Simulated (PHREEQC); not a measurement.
Na2HPO4 is added in steps, without added water, to 1 kg of water holding 0.0053 mol/kgw Na2SiO3, 3.8e-05 mol/kgw NH4HCO3 and 7.6e-05 mol/kgw H2SO4, at 10 °C. Oxygen is held at 0.21 atm. CO2 is held at log p = -2 (atm). The run lets SiO2(a) precipitate or redissolve, and no other solid.

Base run: PHREEQC, ion-association model, phreeqc.dat. Each further column changes one thing. The table gives H2PO4- (mol/kgw).

```csv
Na2HPO4 added (mol),base,diluted 10-fold with water,H2SO4 from 7.6e-05 to 0.000152 mol/kgw,diluted 2-fold with water,no solid may form
0,0,0,0,0,0
0.00053,0.000105,0.000358,0.000106,0.000178,0.000105
0.000795,0.000156,0.000516,0.000158,0.000263,0.000156
0.001325,0.000256,0.000802,0.000258,0.000426,0.000256
0.001855,0.000352,0.00106,0.000356,0.000580,0.000353
0.00212,0.000400,0.00117,0.000404,0.000654,0.000400
0.00265,0.000492,0.00139,0.000498,0.000798,0.000493
0.00318,0.000583,0.00160,0.000589,0.000935,0.000584
0.003445,0.000627,0.00170,0.000634,0.00100,0.000628
0.003975,0.000714,0.00188,0.000722,0.00113,0.000715
0.004505,0.000799,0.00205,0.000807,0.00126,0.000800
0.00477,0.000841,0.00214,0.000850,0.00132,0.000842
0.0053,0.000923,0.00230,0.000933,0.00143,0.000924
```

At this temperature some constants are extrapolated from 25 °C, and those without enthalpy data are left unchanged. In at least one series the solution becomes supersaturated in solids that the run did not let form, among them SiO2(a).
